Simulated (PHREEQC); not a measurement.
PHREEQC input (ion-association model, phreeqc.dat):

```
SOLUTION 1
  temp 5
  units mol/kgw
  pH 7 charge
  Cl 0.0248
  Mg 0.003
  Sr 0.0094
  Si 3.2e-05
END
```

Output (species under 1e-10 mol/kgw left out):

```
Initial solution 1.

-----------------------------Solution composition------------------------------

	Elements           Molality       Moles

	Cl                2.480e-02   2.480e-02
	Mg                3.000e-03   3.000e-03
	Si                3.200e-05   3.200e-05
	Sr                9.400e-03   9.400e-03

----------------------------Description of solution----------------------------

                                       pH  =   7.139      Charge balance
                                       pe  =   4.000
    Specific Conductance (µS/cm,   5°C)  = 1647
                        Density (g/cm³)  =   1.00154
                               Volume (L)  =   1.00024
                        Activity of water  =   0.999
                 Ionic strength (mol/kgw)  =   3.720e-02
                       Mass of water (kg)  =   1.000e+00
                 Total alkalinity (eq/kg)  =   7.348e-19
                       Temperature (°C)  =   5.00
                  Electrical balance (eq)  =  -2.015e-17
 Percent error, 100*(Cat-|An|)/(Cat+|An|)  =  -0.00
                               Iterations  =   4
                                  Total H  = 1.110126e+02
                                  Total O  = 5.550634e+01

----------------------------Distribution of species----------------------------

                                               Log       Log       Log    mole V
   Species          Molality    Activity  Molality  Activity     Gamma  cm³/mol

   H+              8.346e-08   7.254e-08    -7.079    -7.139    -0.061      0.00
   OH-             3.074e-08   2.568e-08    -7.512    -7.590    -0.078     -5.35
   H2O             5.551e+01   9.994e-01     1.744    -0.000     0.000     18.02
Cl            2.480e-02
   Cl-             2.480e-02   2.077e-02    -1.606    -1.683    -0.077     17.09
Mg            3.000e-03
   Mg+2            3.000e-03   1.589e-03    -2.523    -2.799    -0.276    -20.65
   MgOH+           1.340e-08   1.147e-08    -7.873    -7.940    -0.068     (0)
Si            3.200e-05
   H4SiO4          3.196e-05   3.224e-05    -4.495    -4.492     0.004     54.40
   H3SiO4-         3.522e-08   2.955e-08    -7.453    -7.529    -0.076     27.18
Sr            9.400e-03
   Sr+2            9.400e-03   4.909e-03    -2.027    -2.309    -0.282    -16.95
   SrOH+           4.099e-09   3.468e-09    -8.387    -8.460    -0.073     (0)

------------------------------Saturation indices-------------------------------

  Phase               SI** log IAP   log K(278 K,   1 atm)

  Chalcedony       -0.69     -4.49   -3.80  SiO2
  Chrysotile       -9.40     25.46   34.85  Mg3Si2O5(OH)4
  H2(g)           -22.30    -25.34   -3.03  H2
  H2O(g)           -2.06     -0.00    2.06  H2O
  O2(g)           -45.91    -48.63   -2.71  O2
  Quartz           -0.19     -4.49   -4.30  SiO2
  Sepiolite        -6.84      9.49   16.32  Mg2Si3O7.5OH:3H2O
  Sepiolite(d)     -9.17      9.49   18.66  Mg2Si3O7.5OH:3H2O
  SiO2(a)          -1.60     -4.49   -2.89  SiO2
  Talc             -7.37     16.47   23.84  Mg3Si4O10(OH)2

**For a gas, SI = log10(fugacity). Fugacity = pressure * phi / 1 atm.
  For ideal gases, phi = 1.
```

Precipitation was switched off in this run. At this temperature some constants are extrapolated from 25 °C, and those without enthalpy data are left unchanged. Rows of some solids may be left out of the saturation table. The pe isn't typed and stays at its default of 4, so the indices of metals, sulfur and redox gases mean little. Solids whose constants lack an enthalpy keep their 25 °C log K in the table.
